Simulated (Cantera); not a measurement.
Input: 1 mol SiCl4, a varied amount of C2H4, 1.4 mol H2, equilibrated at 10.0 mbar.

These are equilibrium values from Cantera (NASA tables, ideal gas, pure condensed phases), not measurements of a reactor. Candidate condensed phases: C, C6H6, C7H8, C8H18, Si, SiC; 109 gas species. The tables' values for SiCl3 are old estimates. Rates play no part.

Stable condensed phases, one row left out:

```
T in °C \ n(C2H4) in mol
         0.087  0.13  0.17  0.21  0.25  0.29  0.33  0.37  0.41  0.45
   2325      A     B     B     B     B     B     B     B     B     B
   2175      B     B     B     B     B     B     B     B     B     B
   2025      B     B     B     B     B     B     B     C     C     C
   1875      B     C     C     C     C     C     C     C     C     C
   1575      C     C     C     C     C     C     C     C     C     C
   1425      D     C     C     C     C     C     C     C     C     C
   1275      D     D     D     D     C     C     C     C     C     C
   1125      D     D     D     D     D     C     C     C     C     C
    975      D     D     D     D     C     C     C     C     C     C
    825      D     D     C     C     C     C     C     C     C     C
    675      C     C     C     C     C     C     C     C     C     C
```

A: gas only; B: C; C: C + SiC; D: SiC.

Task: Give the row for 1725 °C.

Result: 0.087: C + SiC; 0.13: C + SiC; 0.17: C + SiC; 0.21: C + SiC; 0.25: C + SiC; 0.29: C + SiC; 0.33: C + SiC; 0.37: C + SiC; 0.41: C + SiC; 0.45: C + SiC.
